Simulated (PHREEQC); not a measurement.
PHREEQC input (ion-association model, phreeqc.dat):

```
SOLUTION 1
  temp 25
  units mol/kgw
  pH 7 charge
  N(5) 0.4
  Cu(2) 0.2
  S(6) 0.0006
  B 0.0023
END
```

Output (species under 1e-08 mol/kgw left out):

```
Initial solution 1.

-----------------------------Solution composition------------------------------

	Elements           Molality       Moles

	B                 2.300e-03   2.300e-03
	Cu(2)             2.000e-01   2.000e-01
	N(5)              4.000e-01   4.000e-01
	S(6)              6.000e-04   6.000e-04

----------------------------Description of solution----------------------------

                                       pH  =   3.042      Charge balance
                                       pe  =   4.000
    Specific Conductance (µS/cm,  25°C)  = 30573
                        Density (g/cm³)  =   1.02734
                               Volume (L)  =   1.01010
                        Activity of water  =   0.990
                 Ionic strength (mol/kgw)  =   6.003e-01
                       Mass of water (kg)  =   1.000e+00
                 Total alkalinity (eq/kg)  =  -1.200e-03
                       Temperature (°C)  =  25.00
                  Electrical balance (eq)  =   1.894e-12
 Percent error, 100*(Cat-|An|)/(Cat+|An|)  =   0.00
                               Iterations  =   8
                                  Total H  = 1.110205e+02
                                  Total O  = 5.671552e+01

----------------------------Distribution of species----------------------------

                                               Log       Log       Log    mole V
   Species          Molality    Activity  Molality  Activity     Gamma  cm³/mol

   H+              1.196e-03   9.074e-04    -2.922    -3.042    -0.120      0.00
   H2O             5.551e+01   9.897e-01     1.744    -0.004     0.000     18.07
B             2.300e-03
   H3BO3           2.300e-03   2.641e-03    -2.638    -2.578     0.060     39.23
Cu(2)         2.000e-01
   Cu+2            1.996e-01   4.729e-02    -0.700    -1.325    -0.625    -25.36
   CuSO4           3.664e-04   4.207e-04    -3.436    -3.376     0.060     13.09
   CuOH+           8.096e-07   5.158e-07    -6.092    -6.288    -0.196     (0)
   Cu2(OH)2+2      3.883e-07   1.164e-07    -6.411    -6.934    -0.523     (0)
N(5)          4.000e-01
   NO3-            4.000e-01   2.388e-01    -0.398    -0.622    -0.224     30.24
S(6)          6.000e-04
   CuSO4           3.664e-04   4.207e-04    -3.436    -3.376     0.060     13.09
   SO4-2           2.284e-04   4.357e-05    -3.641    -4.361    -0.720     17.32
   HSO4-           5.195e-06   3.844e-06    -5.284    -5.415    -0.131     40.93

------------------------------Saturation indices-------------------------------

  Phase               SI** log IAP   log K(298 K,   1 atm)

  H2(g)           -14.13    -17.23   -3.10  H2
  H2O(g)           -1.51     -0.00    1.50  H2O
  O2(g)           -55.03    -57.92   -2.89  O2

**For a gas, SI = log10(fugacity). Fugacity = pressure * phi / 1 atm.
  For ideal gases, phi = 1.
```

No solid was allowed to form. Rows of some solids may be left out of the saturation table. The pe isn't typed and stays at its default of 4, so the indices of metals, sulfur and redox gases mean little.
